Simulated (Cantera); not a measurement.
A perfectly stirred reactor is fed with C2H6 : O2 : N2 = 0.01 : 0.02 : 1 (molar parts), equivalence ratio 1.8, at 100000 Pa; it is held at 925 K, and followed from long to short residence time.

Detailed kinetics in Cantera: GRI-Mech 3.0 (53 species, 325 reactions). The temperature is held fixed by assumption; the heat of reaction is taken as removed at once.

| quantity | before | after |
|---|---|---|
| x(C2H6) at τ = 4.50 s | 0.000786 | 8.67e-6 |
| x(O2) at τ = 4.50 s | 0.00205 | 0.000180 |
| x(NO) at τ = 4.50 s | <1e-12 | 3.13e-8 |
| x(CH2CO) at τ = 4.50 s | 0.000119 | 8.16e-6 |
| x(HCO) at τ = 4.50 s | 3.62e-9 | 2.98e-10 |
| x(C2H6) at τ = 0.130 s | 0.00971 | 4.84e-5 |
| x(O2) at τ = 0.130 s | 0.0194 | 0.000891 |
| x(NO) at τ = 0.130 s | <1e-12 | 2.27e-7 |
| x(CH2CO) at τ = 0.130 s | <1e-12 | 2.16e-5 |
| x(HCO) at τ = 0.130 s | <1e-12 | 9.45e-9 |

Q: Name the change that produced these shifts.
A) temperature 925 to 950 K
B) temperature 925 to 1400 K
C) C2H6 0.01 to 0.0058 parts
D) pressure from 100000 Pa to 850000 Pa

A: B, temperature 925 to 1400 K
